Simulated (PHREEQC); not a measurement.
PHREEQC input (ion-association model, wateq4f.dat):

```
SOLUTION 1
  temp 25
  units mmol/kgw
  pH 7 charge
  As(5) 0.6
  Na 1.2
  N(5) 0.023
END
```

Output (species under 1e-12 mol/kgw left out):

```
Initial solution 1.

-----------------------------Solution composition------------------------------

	Elements           Molality       Moles

	As(5)             6.000e-04   6.000e-04
	N(5)              2.300e-05   2.300e-05
	Na                1.200e-03   1.200e-03

----------------------------Description of solution----------------------------

                                       pH  =   8.437      Charge balance
                                       pe  =   4.000
                        Activity of water  =   1.000
                 Ionic strength (mol/kgw)  =   1.775e-03
                       Mass of water (kg)  =   1.000e+00
                 Total alkalinity (eq/kg)  =   5.770e-04
                       Temperature (°C)  =  25.00
                  Electrical balance (eq)  =  -8.304e-13
 Percent error, 100*(Cat-|An|)/(Cat+|An|)  =  -0.00
                               Iterations  =   6
                                  Total H  = 1.110131e+02
                                  Total O  = 5.550869e+01

----------------------------Distribution of species----------------------------

                                               Log       Log       Log    mole V
   Species          Molality    Activity  Molality  Activity     Gamma  cm³/mol

   OH-             2.871e-06   2.739e-06    -5.542    -5.562    -0.020     (0)
   H+              3.819e-09   3.655e-09    -8.418    -8.437    -0.019      0.00
   H2O             5.551e+01   1.000e+00     1.744    -0.000     0.000     18.07
As(5)         6.000e-04
   HAsO4-2         5.732e-04   4.753e-04    -3.242    -3.323    -0.081     (0)
   H2AsO4-         2.631e-05   2.511e-05    -4.580    -4.600    -0.020     (0)
   AsO4-3          4.438e-07   2.912e-07    -6.353    -6.536    -0.183     (0)
   H3AsO4          1.830e-11   1.831e-11   -10.738   -10.737     0.000     (0)
N(5)          2.300e-05
   NO3-            2.300e-05   2.193e-05    -4.638    -4.659    -0.021     (0)
Na            1.200e-03
   Na+             1.200e-03   1.145e-03    -2.921    -2.941    -0.020     (0)

------------------------------Saturation indices-------------------------------

  Phase               SI** log IAP   log K(298 K,   1 atm)

  As2O5(cr)       -29.70    -21.47    8.23  As2O5
  H2(g)           -24.87    -28.02   -3.15  H2
  H2O(g)           -1.51     -0.00    1.51  H2O
  O2(g)           -33.44    -36.33   -2.89  O2

**For a gas, SI = log10(fugacity). Fugacity = pressure * phi / 1 atm.
  For ideal gases, phi = 1.
```

Precipitation was switched off in this run. Rows of some solids may be left out of the saturation table. The pe isn't typed and stays at its default of 4, so the indices of metals, sulfur and redox gases mean little.
